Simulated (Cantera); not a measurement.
Predominance diagram of Fe at 827 °C against the partial pressures of O₂ and H₂O (log10, bar). Standard-state values (1 bar) from the NASA 1993 polynomials, evaluated with Cantera. Candidates: Fe(α), FeO(s), Fe(OH)₂(s), Fe(OH)₃(s), Fe₂O₃(s), Fe₃O₄(s). Only these pure phases compete in this equilibrium. FeO: taken at fixed stoichiometry.

Which phase is stable at these pairs, and which metal-bearing vapour leads over it? (-5.2, -6.5); (-15.6, -13); (-18.2, -3.2); (-15.6, -5.4); (-36.4, -8.7); (0, -4.3); (-23.4, -8.7)


```csv
log p(O₂),log p(H₂O),phase,chief vapour,log p (bar)
-5.2,-6.5,Fe₂O₃(s),Fe(OH)₂,-15.5
-15.6,-13,FeO(s),Fe,-13.6
-18.2,-3.2,FeO(s),Fe(OH)₂,-10.3
-15.6,-5.4,FeO(s),Fe(OH)₂,-12.5
-36.4,-8.7,Fe(α),Fe,-11.9
0,-4.3,Fe₂O₃(s),Fe(OH)₂,-14.6
-23.4,-8.7,Fe(α),Fe,-11.9
```
